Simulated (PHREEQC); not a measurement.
Dissolve 0.00075 mol/kgw H2S and 0.0033 mol/kgw NaAsO2 at 25 °C. Closed to the air; pH follows from the charge balance.

Equilibrium calculation in PHREEQC: ion-association model, wateq4f.dat.

Each row changes one thing in this solution. No solid was allowed to form.

```
case                                     pH  ionic strength (mol/kgw)  HS- (mol/kgw)  H2S (mol/kgw)
------------------------------------  -----  ------------------------  -------------  -------------
as made                               10.13                   0.00330       0.000124        7.55e-8
NaAsO2 left out                        5.04                   9.24e-6        9.24e-6       0.000741
temperature from 25 to 10 °C          10.42                   0.00330            [?]        9.01e-8
H2S from 0.00075 to 0.0015 mol/kgw    10.05                   0.00330            [?]        1.19e-7
H2S from 0.00075 to 0.000825 mol/kgw    [?]                   0.00330       0.000129            [?]
temperature from 25 to 20 °C          10.23                   0.00330       0.000139        7.92e-8
H2S from 0.00075 to 0.00015 mol/kgw   10.23                   0.00330        5.68e-5        2.76e-8
```

**Question.** Complete the blanks.

**Answer.** 
- temperature from 25 to 10 °C, HS- (mol/kgw): 0.000171
- H2S from 0.00075 to 0.0015 mol/kgw, HS- (mol/kgw): 0.000161
- H2S from 0.00075 to 0.000825 mol/kgw, pH: 10.12
- H2S from 0.00075 to 0.000825 mol/kgw, H2S (mol/kgw): 8.02e-8

Constants without temperature data keep their 25 °C values here. The polysulfide entries of wateq4f.dat were taken out for this run.
